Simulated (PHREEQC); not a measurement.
PHREEQC input (ion-association model, phreeqc.dat):

```
SOLUTION 1
  temp 25
  units mol/kgw
  pH 7 charge
  S(6) 0.00358
  Zn 0.0033
  Cl 0.12
  Na 0.12
  Fe(2) 0.00028
END
```

Output (species under 1e-12 mol/kgw left out):

```
Initial solution 1.

-----------------------------Solution composition------------------------------

	Elements           Molality       Moles

	Cl                1.200e-01   1.200e-01
	Fe(2)             2.800e-04   2.800e-04
	Na                1.200e-01   1.200e-01
	S(6)              3.580e-03   3.580e-03
	Zn                3.300e-03   3.300e-03

----------------------------Description of solution----------------------------

                                       pH  =   5.757      Charge balance
                                       pe  =   4.000
    Specific Conductance (µS/cm,  25°C)  = 12848
                        Density (g/cm³)  =   1.00255
                               Volume (L)  =   1.00502
                        Activity of water  =   0.996
                 Ionic strength (mol/kgw)  =   1.316e-01
                       Mass of water (kg)  =   1.000e+00
                 Total alkalinity (eq/kg)  =   3.520e-13
                       Temperature (°C)  =  25.00
                  Electrical balance (eq)  =   1.762e-11
 Percent error, 100*(Cat-|An|)/(Cat+|An|)  =   0.00
                               Iterations  =   5
                                  Total H  = 1.110124e+02
                                  Total O  = 5.552054e+01

----------------------------Distribution of species----------------------------

                                               Log       Log       Log    mole V
   Species          Molality    Activity  Molality  Activity     Gamma  cm³/mol

   H+              2.149e-06   1.750e-06    -5.668    -5.757    -0.089      0.00
   OH-             7.780e-09   5.760e-09    -8.109    -8.240    -0.131     -3.65
   H2O             5.551e+01   9.958e-01     1.744    -0.002     0.000     18.07
Cl            1.200e-01
   Cl-             1.196e-01   8.931e-02    -0.922    -1.049    -0.127     18.38
   ZnCl+           3.044e-04   2.281e-04    -3.517    -3.642    -0.125    -14.16
   ZnCl2           2.070e-05   2.134e-05    -4.684    -4.671     0.013    102.03
   FeCl+           1.489e-05   1.141e-05    -4.827    -4.943    -0.116     (0)
   ZnCl3-          2.853e-06   2.138e-06    -5.545    -5.670    -0.125     16.28
   ZnOHCl          1.550e-06   1.597e-06    -5.810    -5.797     0.013     (0)
   ZnCl4-2         2.784e-07   9.571e-08    -6.555    -7.019    -0.464    146.84
Fe(2)         2.800e-04
   Fe+2            2.500e-04   9.255e-05    -3.602    -4.034    -0.432    -21.38
   FeSO4           1.511e-05   1.557e-05    -4.821    -4.808     0.013     18.97
   FeCl+           1.489e-05   1.141e-05    -4.827    -4.943    -0.116     (0)
   FeOH+           2.175e-08   1.666e-08    -7.662    -7.778    -0.116     (0)
   FeHSO4+         2.338e-10   1.791e-10    -9.631    -9.747    -0.116     (0)
Na            1.200e-01
   Na+             1.194e-01   9.193e-02    -0.923    -1.037    -0.114     -1.03
   NaSO4-          5.649e-04   4.359e-04    -3.248    -3.361    -0.113     16.75
S(6)          3.580e-03
   SO4-2           2.786e-03   9.462e-04    -2.555    -3.024    -0.469     15.76
   NaSO4-          5.649e-04   4.359e-04    -3.248    -3.361    -0.113     16.75
   ZnSO4           2.042e-04   2.105e-04    -3.690    -3.677     0.013     21.71
   FeSO4           1.511e-05   1.557e-05    -4.821    -4.808     0.013     18.97
   Zn(SO4)2-2      4.696e-06   1.619e-06    -5.328    -5.791    -0.463    -10.91
   HSO4-           2.101e-07   1.610e-07    -6.678    -6.793    -0.116     40.58
   FeHSO4+         2.338e-10   1.791e-10    -9.631    -9.747    -0.116     (0)
Zn            3.300e-03
   Zn+2            2.761e-03   9.490e-04    -2.559    -3.023    -0.464    -24.61
   ZnCl+           3.044e-04   2.281e-04    -3.517    -3.642    -0.125    -14.16
   ZnSO4           2.042e-04   2.105e-04    -3.690    -3.677     0.013     21.71
   ZnCl2           2.070e-05   2.134e-05    -4.684    -4.671     0.013    102.03
   Zn(SO4)2-2      4.696e-06   1.619e-06    -5.328    -5.791    -0.463    -10.91
   ZnCl3-          2.853e-06   2.138e-06    -5.545    -5.670    -0.125     16.28
   ZnOHCl          1.550e-06   1.597e-06    -5.810    -5.797     0.013     (0)
   ZnOH+           7.728e-07   5.922e-07    -6.112    -6.228    -0.116     (0)
   ZnCl4-2         2.784e-07   9.571e-08    -6.555    -7.019    -0.464    146.84
   Zn(OH)2         3.754e-09   3.869e-09    -8.426    -8.412     0.013     (0)

------------------------------Saturation indices-------------------------------

  Phase               SI** log IAP   log K(298 K,   1 atm)

  H2(g)           -19.56    -22.66   -3.10  H2
  H2O(g)           -1.50     -0.00    1.50  H2O
  Halite           -3.66     -2.09    1.57  NaCl
  Melanterite      -4.86     -7.07   -2.21  FeSO4:7H2O
  O2(g)           -44.16    -47.06   -2.89  O2
  Zn(OH)2(e)       -3.01      8.49   11.50  Zn(OH)2

**For a gas, SI = log10(fugacity). Fugacity = pressure * phi / 1 atm.
  For ideal gases, phi = 1.
```

No solid was allowed to form. Species that the database lacks are ignored. Rows of some solids may be left out of the saturation table. The pe isn't typed and stays at its default of 4, so the indices of metals, sulfur and redox gases mean little.
